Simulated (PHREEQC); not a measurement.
Part of a PHREEQC output (ion-association model, phreeqc.dat) (species under 1e-09 mol/kgw left out):

```
Initial solution 1.

-----------------------------Solution composition------------------------------

	Elements           Molality       Moles

	Cl                4.700e-04   4.700e-04
	F                 3.434e-02   3.434e-02
	N(-3)             1.700e-02   1.700e-02
	P                 9.000e-04   9.000e-04
	Si                5.700e-05   5.700e-05

----------------------------Description of solution----------------------------

                                       pH  =   3.048      Charge balance
                                       pe  =   4.000
    Specific Conductance (µS/cm,  19°C)  = 2007
                        Density (g/cm³)  =   0.99894
                               Volume (L)  =   1.00214
                        Activity of water  =   0.999
                 Ionic strength (mol/kgw)  =   1.806e-02
                       Mass of water (kg)  =   1.000e+00
                 Total alkalinity (eq/kg)  =  -1.871e-02
                       Temperature (°C)  =  19.00
                  Electrical balance (eq)  =  -1.071e-18
 Percent error, 100*(Cat-|An|)/(Cat+|An|)  =  -0.00
                               Iterations  =  10
                                  Total H  = 1.111007e+02
                                  Total O  = 5.550982e+01

----------------------------Distribution of species----------------------------

                                               Log       Log       Log    mole V
   Species          Molality    Activity  Molality  Activity     Gamma  cm³/mol

   H+              1.002e-03   8.959e-04    -2.999    -3.048    -0.049      0.00
   H2O             5.551e+01   9.991e-01     1.744    -0.000     0.000     18.04
Cl            4.700e-04
   Cl-             4.700e-04   4.111e-04    -3.328    -3.386    -0.058     17.96
F             3.434e-02
   HF              1.645e-02   1.652e-02    -1.784    -1.782     0.002     12.20
   F-              1.567e-02   1.368e-02    -1.805    -1.864    -0.059     -1.31
   HF2-            9.400e-04   8.242e-04    -3.027    -3.084    -0.057     21.84
   SiF6-2          5.700e-05   3.415e-05    -4.244    -4.467    -0.222     42.51
N(-3)         1.700e-02
   NH4+            1.700e-02   1.477e-02    -1.770    -1.831    -0.061     17.84
   NH3             6.068e-09   6.093e-09    -8.217    -8.215     0.002     24.13
P             9.000e-04
   H2PO4-          8.125e-04   7.161e-04    -3.090    -3.145    -0.055     33.45
   H3PO4           8.744e-05   8.781e-05    -4.058    -4.056     0.002     47.05
   HPO4-2          8.004e-08   4.795e-08    -7.097    -7.319    -0.222      7.24
Si            5.700e-05
   SiF6-2          5.700e-05   3.415e-05    -4.244    -4.467    -0.222     42.51

------------------------------Saturation indices-------------------------------

  Phase               SI** log IAP   log K(292 K,   1 atm)

  Chalcedony       -7.90    -11.52   -3.62  SiO2
  H2(g)           -14.13    -17.22   -3.09  H2
  H2O(g)           -1.66     -0.00    1.66  H2O
  NH3(g)          -10.14     -8.22    1.92  NH3
  O2(g)           -57.07    -59.92   -2.85  O2
  Quartz           -7.45    -11.52   -4.07  SiO2
  SiO2(a)          -8.76    -11.52   -2.76  SiO2

**For a gas, SI = log10(fugacity). Fugacity = pressure * phi / 1 atm.
  For ideal gases, phi = 1.
```

What share of the F does its main species hold, and what mean charge does dissolved F carry?

HF holds 48 % of the F; over all its species the charge per F is -0.49.

This is a speciation only: nothing precipitates in the calculation. Species that the database lacks are ignored. SiF6-2 is the database's only silicon fluoride. Rows of some solids may be left out of the saturation table. The pe isn't typed and stays at its default of 4, so the indices of metals, sulfur and redox gases mean little. The printed conductance leaves out ions that have no diffusion coefficient in the database.
